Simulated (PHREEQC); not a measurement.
Buffer (model solution)

Consider water at 25 °C with 0.19 mol NaH2PO4, 0.013 mol NaF and 0.0052 mol KCl per kg of water. Closed to the air; pH follows from the charge balance.

Equilibrium calculation in PHREEQC: ion-association model, phreeqc.dat.

Give the saturation index SI = log(IAP/K) of Sylvite (KCl), Halite (NaCl), before anything precipitates. Which could form?

Sylvite -5.76; Halite -4.82. All of them are undersaturated. (pH 4.50.)

A positive SI says that a solid can form, not how fast.
